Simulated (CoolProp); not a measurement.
The fluid at 298.15 K and 0.0132 MPa (gas) is heated at constant pressure to 348.5 K. The same conditions are run with several fluids, on thermodynamics alone (safety and materials aside).

Computed with CoolProp (reference Helmholtz-energy equation of state of each fluid (the fluoroketone C6F12O (FK-5-1-12): McLinden 2015; R125: Lemmon 2005; hydrogen chloride: Thol 2018; CF3OCH3 (HFE-143m): Akasaka 2012; vinyl chloride: Thol 2022)).

| fluid | heat (kJ/kg) | final density (kg/m³) |
|---|---|---|
| the fluoroketone C6F12O (FK-5-1-12) | 44.5 | 1.45 |
| R125 | 41.6 | 0.547 |
| hydrogen chloride | 40.3 | 0.166 |
| CF3OCH3 (HFE-143m) | 48.4 | 0.457 |
| vinyl chloride | 45.7 | 0.285 |
